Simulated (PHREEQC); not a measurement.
# Buffer: speciation

Solution (25 °C): 0.0044 mol NaHCO3, 0.08 mol Na2HPO4 and 0.021 mol KCl per kg of water. Closed to the air; pH follows from the charge balance.

Computed with PHREEQC (ion-association model, phreeqc.dat).

| Property | Value |
|---|---|
| pH | 8.81 |
| ionic strength | 0.251 mol/kgw |
| specific conductance | 13100 µS/cm |
| density | 1.009 g/cm³ |
| total alkalinity | 84.4 meq/kg |

```
species  molality  activity   log γ
-------  --------  --------  ------
Na+         0.158     0.116  -0.132
HPO4-2     0.0723    0.0199  -0.561
Cl-        0.0210    0.0147  -0.156
K+         0.0203    0.0141  -0.158
NaHPO4-   0.00616   0.00451  -0.135
HCO3-     0.00369   0.00271  -0.135
KHPO4-   0.000744  0.000545  -0.135
H2PO4-   0.000672  0.000492  -0.135
CO3-2    0.000287   8.25e-5  -0.541
```

Precipitation was switched off in this run. Species that the database lacks are ignored.
